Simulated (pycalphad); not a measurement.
Computed with pycalphad from the COST 507 light-alloy database (1999), at 1 atm. The database dates from 1999; later assessments differ in places, in temperatures and in the compounds included. Kinetics are ignored, which matters at the lower temperatures.

Question: How does the equilibrium phase assembly of Zr-34.8Si (at.%) change on cooling from 2800 K to 520 K?

Answer: 
| T (K) | phases above | phases below |
|---|---|---|
| 2478.6 | liquid | liquid + SI2ZR3 |
| 2455.4 | liquid + SI2ZR3 | liquid + SI3ZR5 |
| 2200 ± 1 | liquid + SI3ZR5 | SI3ZR5 + SIZR2 |
| 2025.2 | SI3ZR5 + SIZR2 | SI2ZR3 + SIZR2 |
Changes were sought between steps of 40 K, so a narrower field can be missed.

Database names, with the compositions (at.%) that they take in these runs: SI3ZR5: Zr 62 Si 38; SIZR2: Zr 67 Si 33; SI2ZR3: Zr 60 Si 40.
